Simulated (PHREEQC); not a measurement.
Part of a PHREEQC output (ion-association model, wateq4f.dat) (species under 1e-09 mol/kgw left out):

```
Initial solution 1.

-----------------------------Solution composition------------------------------

	Elements           Molality       Moles

	As(3)             3.100e-04   3.100e-04
	Cl                4.200e-03   4.200e-03
	Na                3.100e-04   3.100e-04
	S(-2)             5.800e-03   5.800e-03

----------------------------Description of solution----------------------------

                                       pH  =   2.427      Charge balance
                                       pe  =   4.000
                        Activity of water  =   1.000
                 Ionic strength (mol/kgw)  =   4.305e-03
                       Mass of water (kg)  =   1.000e+00
                 Total alkalinity (eq/kg)  =  -3.890e-03
                       Temperature (°C)  =  25.00
                  Electrical balance (eq)  =  -1.841e-18
 Percent error, 100*(Cat-|An|)/(Cat+|An|)  =  -0.00
                               Iterations  =  18
                                  Total H  = 1.110270e+02
                                  Total O  = 5.550622e+01

----------------------------Distribution of species----------------------------

                                               Log       Log       Log    mole V
   Species          Molality    Activity  Molality  Activity     Gamma  cm³/mol

   H+              3.995e-03   3.745e-03    -2.399    -2.427    -0.028      0.00
   H2O             5.551e+01   9.998e-01     1.744    -0.000     0.000     18.07
As(3)         3.100e-04
   As3S4(HS)2-     1.027e-04   9.584e-05    -3.988    -4.018    -0.030     (0)
   AsS(OH)(HS)-    1.744e-06   1.627e-06    -5.758    -5.789    -0.030     (0)
   H3AsO3          1.585e-08   1.587e-08    -7.800    -7.799     0.000     (0)
Cl            4.200e-03
   Cl-             4.200e-03   3.910e-03    -2.377    -2.408    -0.031     (0)
Na            3.100e-04
   Na+             3.100e-04   2.890e-04    -3.509    -3.539    -0.030     (0)
S(-2)         5.800e-03
   H2S             5.180e-03   5.185e-03    -2.286    -2.285     0.000     (0)
   As3S4(HS)2-     1.027e-04   9.584e-05    -3.988    -4.018    -0.030     (0)
   AsS(OH)(HS)-    1.744e-06   1.627e-06    -5.758    -5.789    -0.030     (0)
   HS-             1.701e-07   1.583e-07    -6.769    -6.800    -0.031     (0)

------------------------------Saturation indices-------------------------------

  Phase               SI** log IAP   log K(298 K,   1 atm)

  Arsenolite      -14.22    -15.60   -1.38  As2O3
  As2S3(am)         1.62    -43.28  -44.90  As2S3
  As_native       -14.55    -27.08  -12.53  As
  Claudetite      -14.26    -15.60   -1.34  As2O3
  H2(g)           -12.85    -16.00   -3.15  H2
  H2O(g)           -1.51     -0.00    1.51  H2O
  H2S(g)           -1.29     -2.29   -1.00  H2S
  Halite           -7.53     -5.95    1.58  NaCl
  O2(g)           -57.48    -60.37   -2.89  O2
  Orpiment          3.02    -43.28  -46.30  As2S3
  Realgar          -3.51    -23.45  -19.94  AsS
  Sulfur            5.73     -9.29  -15.03  S

**For a gas, SI = log10(fugacity). Fugacity = pressure * phi / 1 atm.
  For ideal gases, phi = 1.
```

**Question.** What share of the S does its main species hold, and what mean charge does dissolved S carry?

**Answer.** H2S holds 89 % of the S; over all its species the charge per S is -0.02.

This is a speciation only: nothing precipitates in the calculation. The solution is supersaturated, for example in As2S3(am), Orpiment (slow to form), so a real one may precipitate; this is no full list. The polysulfide entries of wateq4f.dat were taken out for this run. Rows of some solids may be left out of the saturation table. The pe isn't typed and stays at its default of 4, so the indices of metals, sulfur and redox gases mean little.
